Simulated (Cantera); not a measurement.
A perfectly stirred reactor is fed with C2H4 : O2 : N2 = 0.0077 : 0.0024 : 1 (molar parts), equivalence ratio 9.6, at 1.00 bar; it is held at 1523 K, and followed from long to short residence time.

Computed with Cantera and GRI-Mech 3.0 (53 species, 325 reactions). GRI-Mech 3.0 was tuned for natural gas; its chemistry of ethylene as a main component is partial and can be far from experiment. GRI-Mech 3.0 stops at C3 and has no aromatics, soot or wall deposition, so with more carbon than oxygen in the feed, carbon stays in small species such as C2H2 where larger ones or solid carbon would form.

Q: What does this change do: pressure from 1.00 bar to 18.0 bar?

A: 
```
quantity                  before     after
----------------------  --------  --------
x(C2H4) at τ = 0.400 s  0.000108  0.000200
x(O2) at τ = 0.400 s     8.99e-5   4.05e-5
x(CO2) at τ = 0.400 s   0.000170  0.000235
x(O) at τ = 0.400 s      3.65e-9  1.82e-10
x(NO) at τ = 0.400 s     6.52e-8   3.14e-9
x(C2H4) at τ = 9.80 ms  0.000710  0.000765
x(O2) at τ = 9.80 ms    0.000447  0.000259
x(CO2) at τ = 9.80 ms   0.000137  0.000162
x(O) at τ = 9.80 ms      1.11e-7   5.79e-9
x(NO) at τ = 9.80 ms     3.97e-7   2.45e-8
```
The pressure lies above the range GRI-Mech 3.0 was tuned for (to about 10 atm).
